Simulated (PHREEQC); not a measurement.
Solution (80 °C): 7.9 mmol/kgw HF, 0.8 mmol/kgw NH4F, 0.078 mmol/kgw H2SiF6 and 41 mmol/kgw H3PO4. It is in equilibrium with CO2 at log p = 0 (atm). Otherwise closed; pH follows from the charge balance.

All values are PHREEQC results (ion-association model, wateq4f.dat), not measurements.

### Question
The ionic strength comes out as 0.0124 mol/kgw. What activity coefficients do NH4+, F-, H+, H2PO4-, SiF6-2 get?

### Answer
NH4+ 0.88, F- 0.88, H+ 0.90, H2PO4- 0.89, SiF6-2 0.61.

No solid was allowed to form. Complexes and solids missing from the database can't appear. H3PO4, which wateq4f.dat lacks, is added to it with the constant of phreeqc.dat. At this temperature some constants are extrapolated from 25 °C, and those without enthalpy data are left unchanged. SiF6-2 is the database's only silicon fluoride.
